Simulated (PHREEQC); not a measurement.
PHREEQC input (ion-association model, wateq4f.dat):

```
SOLUTION 1
  temp 25
  units mol/kgw
  pH 7 charge
  S(6) 0.0066
  K 0.0066
  Na 0.00027
END
```

Output:

```
Initial solution 1.

-----------------------------Solution composition------------------------------

	Elements           Molality       Moles

	K                 6.600e-03   6.600e-03
	Na                2.700e-04   2.700e-04
	S(6)              6.600e-03   6.600e-03

----------------------------Description of solution----------------------------

                                       pH  =   2.360      Charge balance
                                       pe  =   4.000
                        Activity of water  =   1.000
                 Ionic strength (mol/kgw)  =   1.660e-02
                       Mass of water (kg)  =   1.000e+00
                 Total alkalinity (eq/kg)  =  -6.330e-03
                       Temperature (°C)  =  25.00
                  Electrical balance (eq)  =   1.440e-16
 Percent error, 100*(Cat-|An|)/(Cat+|An|)  =   0.00
                               Iterations  =   9
                                  Total H  = 1.110188e+02
                                  Total O  = 5.553262e+01

----------------------------Distribution of species----------------------------

                                               Log       Log       Log    mole V
   Species          Molality    Activity  Molality  Activity     Gamma  cm³/mol

   H+              4.870e-03   4.365e-03    -2.312    -2.360    -0.048      0.00
   OH-             2.616e-12   2.293e-12   -11.582   -11.640    -0.057     (0)
   H2O             5.551e+01   9.997e-01     1.744    -0.000     0.000     18.07
H(0)          2.687e-16
   H2              1.344e-16   1.349e-16   -15.872   -15.870     0.002     (0)
K             6.600e-03
   K+              6.464e-03   5.669e-03    -2.190    -2.247    -0.057     (0)
   KSO4-           1.365e-04   1.207e-04    -3.865    -3.918    -0.053     (0)
Na            2.700e-04
   Na+             2.660e-04   2.344e-04    -3.575    -3.630    -0.055     (0)
   NaSO4-          4.025e-06   3.558e-06    -5.395    -5.449    -0.053     (0)
O(0)          0.000e+00
   O2              0.000e+00   0.000e+00   -60.642   -60.640     0.002     (0)
S(6)          6.600e-03
   SO4-2           5.000e-03   3.029e-03    -2.301    -2.519    -0.218     (0)
   HSO4-           1.460e-03   1.286e-03    -2.836    -2.891    -0.055     (0)
   KSO4-           1.365e-04   1.207e-04    -3.865    -3.918    -0.053     (0)
   NaSO4-          4.025e-06   3.558e-06    -5.395    -5.449    -0.053     (0)

------------------------------Saturation indices-------------------------------

  Phase               SI** log IAP   log K(298 K,   1 atm)

  H2(g)           -12.72    -15.87   -3.15  H2
  H2O(g)           -1.51     -0.00    1.51  H2O
  Mirabilite       -8.67     -9.78   -1.11  Na2SO4:10H2O
  O2(g)           -57.75    -60.64   -2.89  O2
  Thenardite       -9.60     -9.78   -0.18  Na2SO4

**For a gas, SI = log10(fugacity). Fugacity = pressure * phi / 1 atm.
  For ideal gases, phi = 1.
```

Precipitation was switched off in this run. Rows of some solids may be left out of the saturation table. The pe isn't typed and stays at its default of 4, so the indices of metals, sulfur and redox gases mean little.
